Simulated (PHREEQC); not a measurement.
PHREEQC input (Pitzer model, pitzer.dat):

```
SOLUTION 1
  temp 25
  units mol/kgw
  pH 7 charge
  Br 0.019
  Li 0.0257
  C(4) 1.7e-05
  Na 1.7e-05
  Cl 0.0067
END
```

Output (species under 1e-12 mol/kgw left out):

```
Initial solution 1.

-----------------------------Solution composition------------------------------

	Elements           Molality       Moles

	Br                1.900e-02   1.900e-02
	C(4)              1.700e-05   1.700e-05
	Cl                6.700e-03   6.700e-03
	Li                2.570e-02   2.570e-02
	Na                1.700e-05   1.700e-05

----------------------------Description of solution----------------------------

                                       pH  =   7.685      Charge balance
                                       pe  =   4.000
    Specific Conductance (µS/cm,  25°C)  = 2645
                        Density (g/cm³)  =   0.99842
                               Volume (L)  =   1.00353
                        Activity of water  =   0.999
                 Ionic strength (mol/kgw)  =   2.572e-02
                       Mass of water (kg)  =   1.000e+00
                 Total alkalinity (eq/kg)  =   1.700e-05
                       Total CO2 (mol/kg)  =   1.700e-05
                       Temperature (°C)  =  25.00
                  Electrical balance (eq)  =   3.788e-14
 Percent error, 100*(Cat-|An|)/(Cat+|An|)  =   0.00
                               Iterations  =   9
                         Gamma iterations  =   3
                      Osmotic coefficient  =   0.95669
                         Density of water  =   0.99704
                                  Total H  = 1.110125e+02
                                  Total O  = 5.550627e+01

----------------------------Distribution of species----------------------------

                                                    MacInnes  MacInnes
                                MacInnes       Log       Log       Log    mole V
   Species          Molality    Activity  Molality  Activity     Gamma  cm³/mol

   OH-             5.820e-07   4.893e-07    -6.235    -6.310    -0.075     -3.96
   H+              2.366e-08   2.067e-08    -7.626    -7.685    -0.059      0.00
   H2O             5.551e+01   9.991e-01     1.744    -0.000     0.000     18.07
Br            1.900e-02
   Br-             1.900e-02   1.623e-02    -1.721    -1.790    -0.068     24.79
C(4)          1.700e-05
   HCO3-           1.632e-05   1.368e-05    -4.787    -4.864    -0.077     24.91
   CO2             6.211e-07   6.210e-07    -6.207    -6.207    -0.000     34.43
   CO3-2           6.272e-08   3.030e-08    -7.203    -7.519    -0.316     -3.25
Cl            6.700e-03
   Cl-             6.700e-03   5.730e-03    -2.174    -2.242    -0.068     18.20
Li            2.570e-02
   Li+             2.570e-02   2.236e-02    -1.590    -1.651    -0.061     -1.29
Na            1.700e-05
   Na+             1.700e-05   1.474e-05    -4.770    -4.832    -0.062     -1.30

------------------------------Saturation indices-------------------------------

  Phase               SI** log IAP   log K(298 K,   1 atm)

  CO2(g)           -4.74     -6.21   -1.47  CO2
  H2O(g)           -1.50     -0.00    1.50  H2O
  Halite           -8.66     -7.07    1.58  NaCl
  Nahcolite        -9.29    -20.03  -10.74  NaHCO3
  Natron          -16.36    -17.19   -0.82  Na2CO3:10H2O
  Trona           -25.83    -37.22  -11.38  Na3H(CO3)2:2H2O

**For a gas, SI = log10(fugacity). Fugacity = pressure * phi / 1 atm.
  For ideal gases, phi = 1.
```

This is a speciation only: nothing precipitates in the calculation. Species that the database lacks are ignored. Rows of some solids may be left out of the saturation table. The pe isn't typed and stays at its default of 4, so the indices of metals, sulfur and redox gases mean little.
